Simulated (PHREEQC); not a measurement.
## Sulfide liquor: speciation

A solution holds 0.019 mol H2S, 0.037 mol NaHCO3 and 0.0015 mol MnCl2 per kg of water, at 25 °C. Closed to the air; pH follows from the charge balance.

All values are PHREEQC results (ion-association model, wateq4f.dat), not measurements.

### Question
Give the saturation index SI = log(IAP/K) of Nahcolite (NaHCO3), MnS(Green) (MnS), Pyrochroite (Mn(OH)2), Rhodochrosite (MnCO3), before anything precipitates. Which could form?

### Answer
Nahcolite -2.61; MnS(Green) -2.70; Pyrochroite -5.18; Rhodochrosite +2.41. Supersaturated: Rhodochrosite. (pH 6.77.)
